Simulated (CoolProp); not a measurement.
R1234ze(E) at 293.15 K and 9.89 MPa is throttled through a valve to 6.52 MPa with no heat exchange. Each further row changes one setting.

The numbers come from the reference Helmholtz-energy equation of state, Thol 2016 in CoolProp.

```csv
case,temperature change (K),final density (kg/m³)
as stated,(withheld),1200
outlet pressure 1.96 MPa,+1.4,(withheld)
outlet pressure 8.48 MPa,(withheld),(withheld)
```

### Question
Fill in the missing entries.

### Answer

- as stated, temperature change (K): +0.7
- outlet pressure 1.96 MPa, final density (kg/m³): 1180
- outlet pressure 8.48 MPa, temperature change (K): +0.3
- outlet pressure 8.48 MPa, final density (kg/m³): 1210
